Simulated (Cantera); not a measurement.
Adiabatic ignition

An adiabatic, constant-volume homogeneous reactor starts with 5.13 % C2H4, 20.0 % O2, 74.9 % N2, at 1525 K and 550000 Pa.

Model: GRI-Mech 3.0 (53 species, 325 reactions), integrated in Cantera. GRI-Mech 3.0 was tuned for natural gas; its chemistry of ethylene as a main component is partial and can be far from experiment. Above 3000 K some thermodynamic fits are extrapolated.

```json
[
 {"t (s)": "2.00e-6", "T (K)": "1525", "P (bar)": "5.50", "x C2H4": "0.0513", "x O2": "0.200", "x CO2": "5.79e-11", "x O": "4.46e-8", "x CH4": "8.19e-9"},
 {"t (s)": "6.50e-6", "T (K)": "1671", "P (bar)": "6.09", "x C2H4": "0.0357", "x O2": "0.180", "x CO2": "0.000796", "x O": "0.000426", "x CH4": "0.000455"},
 {"t (s)": "2.11e-5", "T (K)": "3062", "P (bar)": "11.4", "x C2H4": "<1e-12", "x O2": "0.0538", "x CO2": "0.0646", "x O": "0.00969", "x CH4": "<1e-12"},
 {"t (s)": "6.86e-5", "T (K)": "3048", "P (bar)": "11.4", "x C2H4": "<1e-12", "x O2": "0.0494", "x CO2": "0.0648", "x O": "0.00885", "x CH4": "<1e-12"},
 {"t (s)": "0.000223", "T (K)": "3037", "P (bar)": "11.3", "x C2H4": "<1e-12", "x O2": "0.0459", "x CO2": "0.0650", "x O": "0.00822", "x CH4": "<1e-12"},
 {"t (s)": "0.000724", "T (K)": "3036", "P (bar)": "11.3", "x C2H4": "<1e-12", "x O2": "0.0457", "x CO2": "0.0650", "x O": "0.00817", "x CH4": "<1e-12"},
 {"t (s)": "0.00235", "T (K)": "3036", "P (bar)": "11.3", "x C2H4": "<1e-12", "x O2": "0.0457", "x CO2": "0.0650", "x O": "0.00817", "x CH4": "<1e-12"},
 {"t (s)": "0.00765", "T (K)": "3036", "P (bar)": "11.3", "x C2H4": "<1e-12", "x O2": "0.0457", "x CO2": "0.0650", "x O": "0.00817", "x CH4": "<1e-12"},
 {"t (s)": "0.0248", "T (K)": "3036", "P (bar)": "11.3", "x C2H4": "<1e-12", "x O2": "0.0457", "x CO2": "0.0650", "x O": "0.00817", "x CH4": "<1e-12"},
 {"t (s)": "0.0807", "T (K)": "3036", "P (bar)": "11.3", "x C2H4": "<1e-12", "x O2": "0.0457", "x CO2": "0.0650", "x O": "0.00817", "x CH4": "<1e-12"},
 {"t (s)": "0.262", "T (K)": "3036", "P (bar)": "11.3", "x C2H4": "<1e-12", "x O2": "0.0457", "x CO2": "0.0650", "x O": "0.00817", "x CH4": "<1e-12"},
 {"t (s)": "0.852", "T (K)": "3036", "P (bar)": "11.3", "x C2H4": "<1e-12", "x O2": "0.0457", "x CO2": "0.0650", "x O": "0.00817", "x CH4": "<1e-12"},
 {"t (s)": "2.77", "T (K)": "3036", "P (bar)": "11.3", "x C2H4": "<1e-12", "x O2": "0.0457", "x CO2": "0.0650", "x O": "0.00817", "x CH4": "<1e-12"},
 {"t (s)": "9.00", "T (K)": "3036", "P (bar)": "11.3", "x C2H4": "<1e-12", "x O2": "0.0457", "x CO2": "0.0650", "x O": "0.00817", "x CH4": "<1e-12"}
]
```
x: mole fraction; the columns are a selection and need not sum to one.

The time of steepest temperature rise is 7.45 µs and the temperature at 9.00 s is 3036 K. The equilibrium temperature is 3036 K and the x(C2H4) at 9.00 s comes out as <1e-12 (gas-phase equilibrium <1e-12). The x(O2) at 9.00 s comes out as 0.0457 (gas-phase equilibrium 0.0457) and the x(CO2) at 9.00 s comes out as 0.0650 (gas-phase equilibrium 0.0650).
